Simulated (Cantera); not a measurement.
Predominance diagram of Fe at 1025 K against the partial pressures of O₂ and H₂O (log10, bar). Cantera with NASA thermochemical tables; ideal gases at 1 bar, condensed phases pure. Candidates: Fe(α), FeO(s), Fe(OH)₂(s), Fe(OH)₃(s), Fe₂O₃(s), Fe₃O₄(s). Only these pure phases compete in this equilibrium. FeO: taken at fixed stoichiometry.

```
log p(H₂O) \ log p(O₂)
        columns: -12, -11.4, -10.8, -10.2, -9.6, -9, -8.5, -7.9, -7.3, -6.7, -6.1, -5.5, -4.9, -4.3, -3.7, -3.1, -2.5, -2, -1.4, -0.8, -0.2, 0.4, 1
      0  A A A A B B B B B B B B B B B B B B B B B B B
   -1.6  A A A A B B B B B B B B B B B B B B B B B B B
   -3.2  A A A A B B B B B B B B B B B B B B B B B B B
   -4.8  A A A A B B B B B B B B B B B B B B B B B B B
   -6.3  A A A A B B B B B B B B B B B B B B B B B B B
   -7.9  A A A A B B B B B B B B B B B B B B B B B B B
   -9.5  A A A A B B B B B B B B B B B B B B B B B B B
  -11.1  A A A A B B B B B B B B B B B B B B B B B B B
  -12.7  A A A A B B B B B B B B B B B B B B B B B B B
  -14.2  A A A A B B B B B B B B B B B B B B B B B B B
  -15.8  A A A A B B B B B B B B B B B B B B B B B B B
  -17.4  A A A A B B B B B B B B B B B B B B B B B B B
    -19  A A A A B B B B B B B B B B B B B B B B B B B
```

A: Fe₃O₄(s); B: Fe₂O₃(s).
